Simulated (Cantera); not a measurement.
What does this Cantera script print?

```python
import numpy as np
import cantera as ct

gas_names = """
    N BF3 NF3 N2
""".split()
cond_names = """
    B(b) B(L)
""".split()


# ... load() reads the species with a 1 bar reference pressure and builds the phases ...
species = {s.name: s for s in load("nasa_gas.yaml", gas_names) + load("nasa_condensed.yaml", cond_names)}
# Each term lists the table entries of one substance; the one whose range holds T is used.
reactions = {
    'N(g) + BF3(g) = NF3(g) + B':
        [(-1, ['N']), (-1, ['BF3']), (1, ['NF3']), (1, ['B(b)', 'B(L)'])],
    '2 BF3(g) + N2(g) = 2 B + 2 NF3(g)':
        [(-2, ['BF3']), (-1, ['N2']), (2, ['B(b)', 'B(L)']), (2, ['NF3'])],
}


def pick(names, T):
    return next(species[n] for n in names if species[n].thermo.min_temp <= T <= species[n].thermo.max_temp)


results = []
for label, terms in reactions.items():
    print(label)
    print("     T/K   dH/kJ  dS/(J/K)   dG/kJ   log10 K")
    for T in [300, 473, 673, 873, 1073, 1273, 1473, 1673, 1873, 2073, 2273]:
        used = [(nu, pick(names, T)) for nu, names in terms]
        dH = sum(nu * s.thermo.h(T) for nu, s in used) / 1e6
        dS = sum(nu * s.thermo.s(T) for nu, s in used) / 1e3
        dG = dH - T * dS / 1e3
        logK = -dG * 1e6 / (ct.gas_constant * T * np.log(10))
        results.append((label, T, dH, dS, dG, logK, [s.name for _, s in used]))
        print(f"{T:8g} {dH:8.1f} {dS:8.1f} {dG:8.1f} {logK:8.2f}")
```

Result:

```
N(g) + BF3(g) = NF3(g) + B
     T/K   dH/kJ  dS/(J/K)   dG/kJ   log10 K
     300    531.2   -141.1    573.6   -99.87
     473    531.0   -141.9    598.1   -66.05
     673    531.9   -140.3    626.3   -48.61
     873    533.4   -138.4    654.2   -39.14
    1073    535.1   -136.7    681.7   -33.19
    1273    537.0   -135.0    708.9   -29.09
    1473    539.1   -133.5    735.7   -26.09
    1673    541.4   -132.0    762.3   -23.80
    1873    543.9   -130.6    788.5   -21.99
    2073    546.6   -129.2    814.5   -20.52
    2273    549.5   -127.9    840.2   -19.31
2 BF3(g) + N2(g) = 2 B + 2 NF3(g)
     T/K   dH/kJ  dS/(J/K)   dG/kJ   log10 K
     300   2007.9   -167.1   2058.0  -358.32
     473   2009.5   -163.0   2086.6  -230.43
     673   2013.7   -155.7   2118.5  -164.42
     873   2018.6   -149.3   2149.0  -128.58
    1073   2023.8   -144.0   2178.3  -106.04
    1273   2029.3   -139.3   2206.6   -90.54
    1473   2035.0   -135.2   2234.1   -79.22
    1673   2040.9   -131.4   2260.7   -70.58
    1873   2047.1   -127.9   2286.6   -63.77
    2073   2053.6   -124.6   2311.9   -58.25
    2273   2060.4   -121.5   2336.5   -53.69
```

Source: NASA polynomial tables (part measured, part estimated), evaluated in Cantera. Condensed species are held in their standard states even where they would react or evaporate.
